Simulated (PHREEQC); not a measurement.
0.075 g of hydrous ferric oxide (600 m²/g; 0.2 weak and 0.005 strong sites per Fe, Dzombak-Morel constants, diffuse double layer) in 1 kg of water with 0.1 mol/kgw of an inert sodium salt and 0.00065 mmol/kgw ZnSO4, 0.0011 mmol/kgw SrCl2 and 0.01 mmol/kgw MnCl2, at 25 °C; the pH is set by adding NaOH or the inert anion's acid. The system is closed to oxygen. The system is closed to CO2. No solid was allowed to form.

Base run: PHREEQC, ion-association model, wateq4f.dat. Each further column changes one thing. The table gives Zn sorbed (%).

| pH | base | no electrostatic term (-no_edl) | background salt from 0.1 to 0.01 mol/kgw | oxide from 0.075 to 0.38 g/kgw | 0.00029 mol/kgw CdCl2 added |
|---|---|---|---|---|---|
| 4 | 0.0 | 0.0 | 0.0 | 0.0 | 0.0 |
| 4.67 | 0.1 | 0.2 | 0.1 | 0.7 | 0.1 |
| 5.33 | 1.9 | 3.8 | 1.9 | … | 1.4 |
| 6 | 21.5 | 42.3 | 21.9 | 58.5 | 5.3 |
| 6.67 | 74.0 | 87.0 | 76.0 | … | 16.9 |
| 7.33 | 92.9 | 95.8 | 93.7 | 99.5 | 52.3 |
| 8 | 98.4 | 98.8 | 98.8 | 100.0 | 71.2 |
| 8.67 | 99.7 | 99.2 | 99.8 | 100.0 | 62.7 |
| 9.33 | 99.8 | 96.1 | 99.8 | 100.0 | 15.9 |
| 10 | 99.6 | … | 99.8 | 100.0 | 1.3 |
| 10.67 | 99.0 | … | 99.6 | 100.0 | 0.2 |
| 11.33 | 94.9 | 0.2 | 98.9 | 99.9 | 0.1 |
| 12 | 45.6 | 0.0 | … | 98.2 | 0.0 |

Question: Some entries are withheld; supply them.

Answer: 
- 5.33, oxide from 0.075 to 0.38 g/kgw: 9.1
- 6.67, oxide from 0.075 to 0.38 g/kgw: 94.5
- 10, no electrostatic term (-no_edl): 60.9
- 10.67, no electrostatic term (-no_edl): 6.4
- 12, background salt from 0.1 to 0.01 mol/kgw: 86.6

 In at least one series the solution becomes supersaturated in solids that the run did not let form, among them Pyrochroite.
